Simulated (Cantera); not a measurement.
Input: 1 mol SiC, 3.7 mol CO₂, 8.9 mol N₂, at 36.0 mbar.

Method: chemical equilibrium by Gibbs-energy minimisation in Cantera with the NASA 1993 tables (ideal gas, pure condensed phases). Candidate condensed phases: C, Si, SiC, SiO₂, Si₂N₂O, Si₃N₄; 34 gas species. The tables hold silica as quartz up to 1696 K and as liquid above; real silica turns to tridymite and cristobalite and melts near 1996 K. Kinetics and transport are ignored.

Task: At 1975 K, list the 5 most abundant gas species with their mole fractions, and the condensed phases.

Result: N₂ 0.653, CO 0.292, CO₂ 0.0530, SiO 0.00165, NO 1.45e-5. Condensed: SiO₂(condensed).
